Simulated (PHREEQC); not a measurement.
Part of a PHREEQC output (ion-association model, phreeqc.dat) (species under 1e-09 mol/kgw left out):

```
Initial solution 1.

-----------------------------Solution composition------------------------------

	Elements           Molality       Moles

	F                 8.525e-01   8.525e-01
	P                 7.000e-05   7.000e-05
	Si                1.400e-01   1.400e-01
	Tma               7.400e-03   7.400e-03

----------------------------Description of solution----------------------------

                                       pH  =   0.678      Charge balance
                                       pe  =   4.000
    Specific Conductance (µS/cm,  20°C)  = 61677
                        Density (g/cm³)  =   1.01269
                               Volume (L)  =   1.00820
                        Activity of water  =   0.993
                 Ionic strength (mol/kgw)  =   4.193e-01
                       Mass of water (kg)  =   1.000e+00
                 Total alkalinity (eq/kg)  =  -8.452e-01
                       Temperature (°C)  =  20.00
                  Electrical balance (eq)  =   2.310e-11
 Percent error, 100*(Cat-|An|)/(Cat+|An|)  =   0.00
                               Iterations  =  11
                                  Total H  = 1.112998e+02
                                  Total O  = 5.550754e+01

----------------------------Distribution of species----------------------------

                                               Log       Log       Log    mole V
   Species          Molality    Activity  Molality  Activity     Gamma  cm³/mol

   H+              2.722e-01   2.100e-01    -0.565    -0.678    -0.113      0.00
   H2O             5.551e+01   9.926e-01     1.744    -0.003     0.000     18.05
F             8.525e-01
   SiF6-2          1.397e-01   3.234e-02    -0.855    -1.490    -0.636     44.45
   HF              1.397e-02   1.539e-02    -1.855    -1.813     0.042     12.26
   F-              8.234e-05   5.342e-05    -4.084    -4.272    -0.188     -0.83
   HF2-            4.129e-06   3.025e-06    -5.384    -5.519    -0.135     22.36
P             7.000e-05
   H3PO4           6.643e-05   7.316e-05    -4.178    -4.136     0.042     47.12
   H2PO4-          3.572e-06   2.514e-06    -5.447    -5.600    -0.153     34.32
Si            1.400e-01
   SiF6-2          1.397e-01   3.234e-02    -0.855    -1.490    -0.636     44.45
   H4SiO4          2.609e-04   2.874e-04    -3.583    -3.542     0.042     52.53
Tma           7.400e-03
   Tma+            7.400e-03   4.921e-03    -2.131    -2.308    -0.177     (0)

------------------------------Saturation indices-------------------------------

  Phase               SI** log IAP   log K(293 K,   1 atm)

  Chalcedony        0.08     -3.54   -3.61  SiO2
  H2(g)            -9.40    -12.48   -3.09  H2
  H2O(g)           -1.64     -0.00    1.63  H2O
  O2(g)           -66.21    -69.06   -2.85  O2
  Quartz            0.52     -3.54   -4.06  SiO2
  SiO2(a)          -0.78     -3.54   -2.75  SiO2

**For a gas, SI = log10(fugacity). Fugacity = pressure * phi / 1 atm.
  For ideal gases, phi = 1.
```

Q: What share of the P does its main species hold, and what mean charge does dissolved P carry?

A: H3PO4 holds 95 % of the P; over all its species the charge per P is -0.05.

No solid was allowed to form. Examples of supersaturated solids here: Quartz (slow to form), Chalcedony (slow to form). Others may be too. (CH3)4N+ isn't in the database: it is added as a free cation with an ion size of 4 Å. SiF6-2 is the database's only silicon fluoride. Rows of some solids may be left out of the saturation table. The pe isn't typed and stays at its default of 4, so the indices of metals, sulfur and redox gases mean little. The printed conductance leaves out ions that have no diffusion coefficient in the database.
